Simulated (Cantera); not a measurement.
# Adiabatic ignition

An adiabatic, constant-pressure homogeneous reactor starts with C2H4 : O2 : N2 = 1 : 3.33 : 13.7 (molar parts), at 1050 K and 101000 Pa.

Cantera simulation using GRI-Mech 3.0 (53 species, 325 reactions); the numbers are that mechanism's predictions, not measurements. GRI-Mech 3.0 was tuned for natural gas; its chemistry of ethylene as a main component is partial and can be far from experiment.

```tsv
t (s)	T (K)	x C2H4	x O2	x NO	x OH	x N2O	x HCO
2.00e-6	1050	0.0555	0.185	<1e-12	<1e-12	<1e-12	<1e-12
8.53e-6	1050	0.0555	0.185	<1e-12	<1e-12	<1e-12	<1e-12
3.64e-5	1050	0.0555	0.185	<1e-12	<1e-12	<1e-12	<1e-12
0.000155	1050	0.0555	0.185	<1e-12	<1e-12	<1e-12	<1e-12
0.000663	1050	0.0555	0.185	<1e-12	<1e-12	<1e-12	<1e-12
0.00283	1050	0.0555	0.185	<1e-12	<1e-12	<1e-12	<1e-12
0.0121	1050	0.0555	0.185	<1e-12	<1e-12	<1e-12	<1e-12
0.0515	2572	<1e-12	0.0263	0.00779	0.0105	4.67e-7	8.44e-9
0.220	2570	<1e-12	0.0258	0.00883	0.0104	4.78e-7	8.41e-9
0.937	2570	<1e-12	0.0258	0.00883	0.0104	4.78e-7	8.41e-9
4.00	2570	<1e-12	0.0258	0.00883	0.0104	4.78e-7	8.41e-9
```
x: mole fraction; the columns are a selection and need not sum to one.

| Item | Result |
|---|---|
| time of steepest temperature rise | 39.1 ms |
| temperature at 4.00 s | 2570 K |
| equilibrium temperature | 2570 K |
| x(C2H4) at 4.00 s | <1e-12 (gas-phase equilibrium <1e-12) |
| x(O2) at 4.00 s | 0.0258 (gas-phase equilibrium 0.0258) |
| x(NO) at 4.00 s | 0.00883 (gas-phase equilibrium 0.00883) |
